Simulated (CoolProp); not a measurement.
A single-stage vapour-compression cycle with the fluid: evaporating at 278.15 K (dew point), condensing at 328.15 K (bubble point), superheat 5 K, subcooling 8 K, compressor efficiency 0.8, no pressure losses. The same conditions are run with several fluids, on thermodynamics alone (safety and materials aside).

The numbers come from the reference Helmholtz-energy equation of state of each fluid (isobutene: Lemmon 2005; the fluoroketone C6F12O (FK-5-1-12): McLinden 2015; propylene: Lemmon 2013; R1132(E): Akasaka 2024; diethyl ether: Thol 2014; R123: Younglove 1994) in CoolProp.

```
fluid                                cooling COP  pressure ratio  discharge temperature (K)  refrigerating effect (kJ/kg)  volumetric capacity (kJ/m³)
-----------------------------------  -----------  --------------  -------------------------  ----------------------------  ---------------------------
isobutene                                      …            4.37                      338.7                           288                         1150
the fluoroketone C6F12O (FK-5-1-12)         3.29            7.70                      328.1                          58.1                          128
propylene                                   3.48            3.37                      349.9                           266                         3680
R1132(E)                                    3.30            3.54                          …                           170                         5160
diethyl ether                               3.86            6.40                          …                           293                          293
R123                                        3.90            6.05                      340.2                           140                          379
```

Q: What belongs in the gaps?

A: 
- isobutene, cooling COP: 3.79
- R1132(E), discharge temperature (K): 358.6
- diethyl ether, discharge temperature (K): 333.1

The compression ends wet for: the fluoroketone C6F12O (FK-5-1-12).
